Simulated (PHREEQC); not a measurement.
PHREEQC input (ion-association model, phreeqc.dat):

```
SOLUTION 1
  temp 5
  units mol/kgw
  pH 7 charge
  F 0.106
  Si 0.001
  Cl 0.00118
END
```

Output (species under 1e-10 mol/kgw left out):

```
Initial solution 1.

-----------------------------Solution composition------------------------------

	Elements           Molality       Moles

	Cl                1.180e-03   1.180e-03
	F                 1.060e-01   1.060e-01
	Si                1.000e-03   1.000e-03

----------------------------Description of solution----------------------------

                                       pH  =   1.924      Charge balance
                                       pe  =   4.000
    Specific Conductance (µS/cm,   5°C)  = 2773
                        Density (g/cm³)  =   1.00107
                               Volume (L)  =   1.00111
                        Activity of water  =   0.998
                 Ionic strength (mol/kgw)  =   1.417e-02
                       Mass of water (kg)  =   1.000e+00
                 Total alkalinity (eq/kg)  =  -1.072e-01
                       Temperature (°C)  =   5.00
                  Electrical balance (eq)  =  -7.102e-12
 Percent error, 100*(Cat-|An|)/(Cat+|An|)  =  -0.00
                               Iterations  =  13
                                  Total H  = 1.111156e+02
                                  Total O  = 5.550622e+01

----------------------------Distribution of species----------------------------

                                               Log       Log       Log    mole V
   Species          Molality    Activity  Molality  Activity     Gamma  cm³/mol

   H+              1.317e-02   1.191e-02    -1.880    -1.924    -0.044      0.00
   H2O             5.551e+01   9.981e-01     1.744    -0.001     0.000     18.02
Cl            1.180e-03
   Cl-             1.180e-03   1.048e-03    -2.928    -2.979    -0.051     17.04
F             1.060e-01
   HF              8.786e-02   8.815e-02    -1.056    -1.055     0.001     11.23
   F-              7.843e-03   6.961e-03    -2.106    -2.157    -0.052     -1.86
   HF2-            2.148e-03   1.912e-03    -2.668    -2.719    -0.050     20.65
   SiF6-2          1.000e-03   6.351e-04    -3.000    -3.197    -0.197     40.69
Si            1.000e-03
   SiF6-2          1.000e-03   6.351e-04    -3.000    -3.197    -0.197     40.69

------------------------------Saturation indices-------------------------------

  Phase               SI** log IAP   log K(278 K,   1 atm)

  Chalcedony       -9.80    -13.60   -3.80  SiO2
  H2(g)           -11.87    -14.91   -3.03  H2
  H2O(g)           -2.06     -0.00    2.06  H2O
  O2(g)           -66.77    -69.49   -2.71  O2
  Quartz           -9.30    -13.60   -4.30  SiO2
  SiO2(a)         -10.71    -13.60   -2.89  SiO2

**For a gas, SI = log10(fugacity). Fugacity = pressure * phi / 1 atm.
  For ideal gases, phi = 1.
```

This is a speciation only: nothing precipitates in the calculation. Away from 25 °C the constants follow the database's enthalpies or fits; those with neither stay at their 25 °C values. SiF6-2 is the database's only silicon fluoride. Rows of some solids may be left out of the saturation table. The pe isn't typed and stays at its default of 4, so the indices of metals, sulfur and redox gases mean little. The printed conductance leaves out ions that have no diffusion coefficient in the database. Solids whose constants lack an enthalpy keep their 25 °C log K in the table.
